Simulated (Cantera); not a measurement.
A Cantera script and what it prints.

```python
import numpy as np
import cantera as ct

gas_names = """
    H HNO HNO2 HNO3 HO2 H2 H2O H2O2 N NH NH2 NH3 NH2OH NO NO2 NO3 N2 N2H2 N2H4 N2O O OH O2 O3 Si SiH
    SiH2 SiH3 SiH4 SiN SiO SiO2 Si2 Si2N Si3
""".split()
cond_names = """
    H2O(s) H2O(L) Si(cr) Si(L) SiO2(Lqz) SiO2(hqz) SiO2(L) Si2N2O(s) Si3N4(a)
""".split()


# ... load() reads the species with a 1 bar reference pressure and builds the phases ...
atoms = {
    'Si3N4': {'Si': 3, 'N': 4},
    'H2O': {'H': 2, 'O': 1},
}
top_T = {'Si2N2O(s)': 2100, 'Si3N4(a)': 2400}  # K; cautious upper limits of use, not melting points


# ... equilibrate(T, P, feed) seeds the gas with the atoms and calls Mixture.equilibrate('TP', solver="vcs", rtol=1e-11, max_steps=5000) ...
results = []
P = 133.322  # Pa
for T in [873, 973, 1073, 1173, 1273, 1373, 1473, 1573, 1673]:
    for m in [0.82, 1.2, 1.7, 2.4, 3.4, 4.9, 7.1, 10, 15, 21, 30]:
        feed = {'Si3N4': 1, 'H2O': m}  # mol
        mix = equilibrate(T, P, feed)
        results.append((T, P, feed, dict(zip(mix.species_names, mix.species_moles))))

for T, P, feed, n in results:
    print(f"{T:7g} {feed['H2O']:10.4g}  " + (" + ".join(c for c in cond_names if n.get(c, 0) > 1e-12) or "gas only"))
```

It prints:

```
    873       0.82  Si2N2O(s) + Si3N4(a)
    873        1.2  Si2N2O(s) + Si3N4(a)
    873        1.7  SiO2(hqz) + Si2N2O(s)
    873        2.4  SiO2(hqz) + Si2N2O(s)
    873        3.4  SiO2(hqz) + Si2N2O(s)
    873        4.9  SiO2(hqz) + Si2N2O(s)
    873        7.1  SiO2(hqz)
    873         10  SiO2(hqz)
    873         15  SiO2(hqz)
    873         21  SiO2(hqz)
    873         30  SiO2(hqz)
    973       0.82  Si2N2O(s) + Si3N4(a)
    973        1.2  Si2N2O(s) + Si3N4(a)
    973        1.7  SiO2(hqz) + Si2N2O(s)
    973        2.4  SiO2(hqz) + Si2N2O(s)
    973        3.4  SiO2(hqz) + Si2N2O(s)
    973        4.9  SiO2(hqz) + Si2N2O(s)
    973        7.1  SiO2(hqz)
    973         10  SiO2(hqz)
    973         15  SiO2(hqz)
    973         21  SiO2(hqz)
    973         30  SiO2(hqz)
   1073       0.82  Si2N2O(s) + Si3N4(a)
   1073        1.2  Si2N2O(s) + Si3N4(a)
   1073        1.7  SiO2(hqz) + Si2N2O(s)
   1073        2.4  SiO2(hqz) + Si2N2O(s)
   1073        3.4  SiO2(hqz) + Si2N2O(s)
   1073        4.9  SiO2(hqz) + Si2N2O(s)
   1073        7.1  SiO2(hqz)
   1073         10  SiO2(hqz)
   1073         15  SiO2(hqz)
   1073         21  SiO2(hqz)
   1073         30  SiO2(hqz)
   1173       0.82  Si2N2O(s) + Si3N4(a)
   1173        1.2  Si2N2O(s) + Si3N4(a)
   1173        1.7  SiO2(hqz) + Si2N2O(s)
   1173        2.4  SiO2(hqz) + Si2N2O(s)
   1173        3.4  SiO2(hqz) + Si2N2O(s)
   1173        4.9  SiO2(hqz) + Si2N2O(s)
   1173        7.1  SiO2(hqz)
   1173         10  SiO2(hqz)
   1173         15  SiO2(hqz)
   1173         21  SiO2(hqz)
   1173         30  SiO2(hqz)
   1273       0.82  Si2N2O(s) + Si3N4(a)
   1273        1.2  Si2N2O(s) + Si3N4(a)
   1273        1.7  SiO2(hqz) + Si2N2O(s)
   1273        2.4  SiO2(hqz) + Si2N2O(s)
   1273        3.4  SiO2(hqz) + Si2N2O(s)
   1273        4.9  SiO2(hqz) + Si2N2O(s)
   1273        7.1  SiO2(hqz)
   1273         10  SiO2(hqz)
   1273         15  SiO2(hqz)
   1273         21  SiO2(hqz)
   1273         30  SiO2(hqz)
   1373       0.82  Si2N2O(s) + Si3N4(a)
   1373        1.2  Si2N2O(s) + Si3N4(a)
   1373        1.7  SiO2(hqz) + Si2N2O(s)
   1373        2.4  SiO2(hqz) + Si2N2O(s)
   1373        3.4  SiO2(hqz) + Si2N2O(s)
   1373        4.9  SiO2(hqz) + Si2N2O(s)
   1373        7.1  SiO2(hqz)
   1373         10  SiO2(hqz)
   1373         15  SiO2(hqz)
   1373         21  SiO2(hqz)
   1373         30  SiO2(hqz)
   1473       0.82  Si2N2O(s) + Si3N4(a)
   1473        1.2  Si2N2O(s) + Si3N4(a)
   1473        1.7  SiO2(hqz) + Si2N2O(s)
   1473        2.4  SiO2(hqz) + Si2N2O(s)
   1473        3.4  SiO2(hqz) + Si2N2O(s)
   1473        4.9  SiO2(hqz) + Si2N2O(s)
   1473        7.1  SiO2(hqz)
   1473         10  SiO2(hqz)
   1473         15  SiO2(hqz)
   1473         21  SiO2(hqz)
   1473         30  SiO2(hqz)
   1573       0.82  Si2N2O(s) + Si3N4(a)
   1573        1.2  Si2N2O(s) + Si3N4(a)
   1573        1.7  Si2N2O(s)
   1573        2.4  SiO2(hqz) + Si2N2O(s)
   1573        3.4  SiO2(hqz) + Si2N2O(s)
   1573        4.9  SiO2(hqz)
   1573        7.1  SiO2(hqz)
   1573         10  SiO2(hqz)
   1573         15  SiO2(hqz)
   1573         21  SiO2(hqz)
   1573         30  SiO2(hqz)
   1673       0.82  Si(cr) + Si2N2O(s)
   1673        1.2  Si(cr) + Si2N2O(s)
   1673        1.7  Si2N2O(s)
   1673        2.4  Si2N2O(s)
   1673        3.4  SiO2(hqz)
   1673        4.9  SiO2(hqz)
   1673        7.1  SiO2(hqz)
   1673         10  SiO2(hqz)
   1673         15  SiO2(hqz)
   1673         21  SiO2(hqz)
   1673         30  SiO2(hqz)
```

Method: chemical equilibrium by Gibbs-energy minimisation in Cantera with the NASA 1993 tables (ideal gas, pure condensed phases). Mutual solubility and eutectic melting of coexisting phases are not modelled. The tables hold silica as quartz up to 1696 K and as liquid above; real silica turns to tridymite and cristobalite and melts near 1996 K.
